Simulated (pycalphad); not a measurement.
An equivalent pycalphad script:

```python
from pycalphad import Database, equilibrium, calculate, variables as v
import numpy as np
db = Database('COST507.tdb')
comps = ['AL', 'SI', 'C', 'VA']
phases = ['AL4C3', 'AL4SIC4', 'AL8SIC7', 'CSI', 'DIAMOND_A4', 'FCC_A1', 'GRAPHITE', 'LIQUID']
eq = equilibrium(db, comps, phases, {v.X('SI'): 0.0137, v.X('C'): 0.0232, v.T: np.arange(1850, 499, -50), v.P: 101325, v.N: 1}, output=['HM', 'SM'])
```

All values are pycalphad results on the COST 507 light-alloy database (1999) (1 atm), not direct measurements. These are 1990s assessments: newer ones move some temperatures and phases. Amounts are mole fractions of atoms.

Results at three of the temperatures:

```
T = 1050.00 K, P = 101325 Pa, N = 1 mol of atoms
G = -47284 J/mol, H = 30330 J/mol, S = 73.92 J/(mol K)  (SER reference)
chemical potentials (J/mol): Al -46524, Si -62915, C -69629
phase             fraction      x(Al)      x(Si)       x(C)
LIQUID              0.9459     0.9855     0.0145    2.3e-08
AL4C3               0.0541     0.5710     0.0004     0.4286
```

```
T = 900.00 K, P = 101325 Pa, N = 1 mol of atoms
G = -36756 J/mol, H = 16514 J/mol, S = 59.19 J/(mol K)  (SER reference)
chemical potentials (J/mol): Al -35904, Si -35817, C -72668
phase             fraction      x(Al)      x(Si)       x(C)
FCC_A1              0.8403     0.9943     0.0057   1.17e-12
LIQUID              0.1067     0.9476     0.0524   1.45e-10
AL8SIC7             0.0530     0.5000     0.0625     0.4375
```

```
T = 600.00 K, P = 101325 Pa, N = 1 mol of atoms
G = -21147 J/mol, H = 6078 J/mol, S = 45.38 J/(mol K)  (SER reference)
chemical potentials (J/mol): Al -19995, Si -13847, C -73302
phase             fraction      x(Al)      x(Si)       x(C)
FCC_A1              0.9374     0.9991   0.000894      1e-14
AL8SIC7             0.0530     0.5000     0.0625     0.4375
DIAMOND_A4          0.0095   1.14e-09     1.0000      1e-14
```

Changes of the phase set, refined by bisection:

```
T (°C)                   phases above                  phases below
-------  ----------------------------  ----------------------------
723.9                  AL4C3 + liquid      AL4C3 + AL8SIC7 + liquid
679.3        AL4C3 + AL8SIC7 + liquid              AL8SIC7 + liquid
653.6                AL8SIC7 + liquid        AL8SIC7 + fcc + liquid
604.5          AL8SIC7 + fcc + liquid       AL4SIC4 + AL8SIC7 + fcc
573.8         AL4SIC4 + AL8SIC7 + fcc                 AL4SIC4 + fcc
509.4                   AL4SIC4 + fcc  AL4SIC4 + diamond (Si) + fcc
425 ± 1  AL4SIC4 + diamond (Si) + fcc  AL8SIC7 + diamond (Si) + fcc
```

Database names, with the compositions (at.%) that they take in these runs: AL4C3: Al 57 C 43; AL8SIC7: Al 50 C 44 Si 6; AL4SIC4: Al 44 C 44 Si 11. FCC_A1 is fcc; DIAMOND_A4 is diamond (Si).
